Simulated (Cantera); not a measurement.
# Adiabatic ignition

An adiabatic, constant-pressure homogeneous reactor starts with CH₄ : O₂ : N₂ = 1 : 0.87 : 3.27 (molar parts), at 1798 K and 4.90 bar.

Computed with Cantera and GRI-Mech 3.0 (53 species, 325 reactions).

| t (s) | T (K) | x CH₄ | x O₂ | x H₂O₂ | x CH₂CO | x C₂H₆ |
|---|---|---|---|---|---|---|
| 6.00e-6 | 1797 | 0.193 | 0.169 | 1.38e-6 | 4.24e-8 | 6.65e-5 |
| 1.23e-5 | 1801 | 0.190 | 0.167 | 2.85e-6 | 1.97e-6 | 0.000501 |
| 2.54e-5 | 1853 | 0.168 | 0.155 | 1.19e-5 | 0.000129 | 0.00233 |
| 5.22e-5 | 2661 | 0.00132 | 6.40e-6 | 5.88e-9 | 3.57e-5 | 2.19e-7 |
| 0.000107 | 2641 | 7.87e-5 | 5.23e-6 | 4.56e-9 | 8.88e-7 | 7.97e-10 |
| 0.000221 | 2634 | 8.63e-9 | 6.21e-6 | 5.30e-9 | 7.97e-11 | <1e-12 |
| 0.000455 | 2634 | 6.39e-10 | 6.39e-6 | 5.43e-9 | 1.50e-12 | <1e-12 |
| 0.000935 | 2635 | 5.93e-10 | 6.45e-6 | 5.47e-9 | 1.39e-12 | <1e-12 |
| 0.00192 | 2636 | 5.75e-10 | 6.49e-6 | 5.49e-9 | 1.34e-12 | <1e-12 |
| 0.00396 | 2636 | 5.70e-10 | 6.50e-6 | 5.50e-9 | 1.33e-12 | <1e-12 |
| 0.00814 | 2636 | 5.70e-10 | 6.50e-6 | 5.50e-9 | 1.33e-12 | <1e-12 |
| 0.0168 | 2636 | 5.70e-10 | 6.50e-6 | 5.50e-9 | 1.33e-12 | <1e-12 |
| 0.0345 | 2636 | 5.70e-10 | 6.50e-6 | 5.50e-9 | 1.33e-12 | <1e-12 |
| 0.0709 | 2636 | 5.70e-10 | 6.50e-6 | 5.50e-9 | 1.33e-12 | <1e-12 |
| 0.146 | 2636 | 5.70e-10 | 6.50e-6 | 5.50e-9 | 1.33e-12 | <1e-12 |
| 0.300 | 2636 | 5.70e-10 | 6.50e-6 | 5.50e-9 | 1.33e-12 | <1e-12 |
x: mole fraction; the columns are a selection and need not sum to one.

The time of steepest temperature rise is 37.1 µs, the temperature at 0.300 s comes out as 2636 K and the equilibrium temperature is 2636 K. The x(CH₄) at 0.300 s is 5.70e-10 (gas-phase equilibrium 6.40e-10). The x(O₂) at 0.300 s is 6.50e-6 (gas-phase equilibrium 6.50e-6) and the x(H₂O₂) at 0.300 s is 5.50e-9 (gas-phase equilibrium 5.50e-9).
